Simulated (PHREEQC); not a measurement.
Predominance of Mn at 25 °C: total Mn 1e-06 mol/kgw, in an inert sodium salt; pH is set by adding NaOH or an inert acid, and the ionic strength runs from 0.0010 to 0.14 mol/kgw over the map. No CO2 enters from the air. The second axis is pe, inside the stability field of water, with full redox equilibrium. The run lets Pyrochroite, Pyrolusite, Manganite, Hausmannite, Bixbyite precipitate or redissolve, and no other solid.  Each point names the form that holds most of the Mn.

Computed with PHREEQC (ion-association model, wateq4f.dat).

Problem. At pe = 7, how does the predominant form change with pH (grid from 1 to 13, step 1)?

Solution. Mn+2 at pH 1 to 8; Bixbyite (solid) at pH 9; Pyrolusite (solid) at pH 10 to 13.

Problem. At pe = -4, how does the predominant form change with pH (grid from 5 to 13, step 1)?

Solution. Mn+2 at pH 5 to 10; MnOH+ at pH 11; Hausmannite (solid) at pH 12 to 13.

Phases and species missing from the database can't appear, and slow reactions may keep a real system off this map.
